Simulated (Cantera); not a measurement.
A perfectly stirred reactor is fed with C2H4 : O2 : N2 = 1 : 3.9 : 14.6 (molar parts), equivalence ratio 0.77, at 26000 Pa; it is adiabatic with a 425 K inlet, and is followed from long to short residence time, starting on the burning branch (τ in s: 0.17, 0.072, 0.031, 0.013, 0.0056, 0.0024, 0.001, 0.00044, 0.00019, 8.1e-05, 3.4e-05, 1.5e-05, 6.3e-06).

Computed with Cantera and GRI-Mech 3.0 (53 species, 325 reactions). GRI-Mech 3.0 was tuned for natural gas; its chemistry of ethylene as a main component is partial and can be far from experiment.

Question: What does this change do: inlet temperature 425 to 523 K?

Answer: 
```csv
quantity,before,after
"blow-out, bracketed by the residence times tried","burning at 0.190 ms, out at 81.0 µs","burning at 0.190 ms, out at 81.0 µs"
x(C2H4) at τ = 0.170 s,1.82e-6,1.49e-6
x(O2) at τ = 0.170 s,0.0478,0.0478
x(H) at τ = 0.170 s,0.000731,0.000866
x(H2) at τ = 0.170 s,0.00159,0.00181
x(NO) at τ = 0.170 s,0.00132,0.00207
x(C2H4) at τ = 1.00 ms,9.62e-5,8.41e-5
x(O2) at τ = 1.00 ms,0.0594,0.0594
x(H) at τ = 1.00 ms,0.0116,0.0120
x(H2) at τ = 1.00 ms,0.00736,0.00762
x(NO) at τ = 1.00 ms,2.65e-5,3.22e-5
```

Question: What does this change do: 0.77 parts H2 added?

Answer: 
```
quantity                                                                       before                                after
------------------------------------------------  -----------------------------------  -----------------------------------
blow-out, bracketed by the residence times tried  burning at 0.190 ms, out at 81.0 µs  burning at 0.190 ms, out at 81.0 µs
x(C2H4) at τ = 0.170 s                                                        1.82e-6                              1.16e-6
x(O2) at τ = 0.170 s                                                           0.0478                               0.0304
x(H) at τ = 0.170 s                                                          0.000731                              0.00147
x(H2) at τ = 0.170 s                                                          0.00159                              0.00374
x(NO) at τ = 0.170 s                                                          0.00132                              0.00249
x(C2H4) at τ = 1.00 ms                                                        9.62e-5                              7.25e-5
x(O2) at τ = 1.00 ms                                                           0.0594                               0.0449
x(H) at τ = 1.00 ms                                                            0.0116                               0.0171
x(H2) at τ = 1.00 ms                                                          0.00736                               0.0128
x(NO) at τ = 1.00 ms                                                          2.65e-5                              4.14e-5
```
